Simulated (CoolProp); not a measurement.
The fluid at 423.66 K and 6.25 MPa is throttled through a valve to 3.84 MPa with no heat exchange. The same conditions are run with several fluids, on thermodynamics alone (safety and materials aside).

Computed with CoolProp (reference Helmholtz-energy equation of state of each fluid (n-perfluorohexane: Gao 2022; R11: Jacobsen 1992; isopentane: Lemmon 2006; methanol: de Reuck 1993; 1,2-dichloroethane: Thol 2015)).

```json
[
 {"fluid": "n-perfluorohexane", "temperature change (K)": "-0.6", "final density (kg/m³)": "1270"},
 {"fluid": "R11", "temperature change (K)": "-1.0", "final density (kg/m³)": "1120"},
 {"fluid": "isopentane", "temperature change (K)": "-0.9", "final density (kg/m³)": "464"},
 {"fluid": "methanol", "temperature change (K)": "+0.0", "final density (kg/m³)": "652"},
 {"fluid": "1,2-dichloroethane", "temperature change (K)": "+0.4", "final density (kg/m³)": "1050"}
]
```
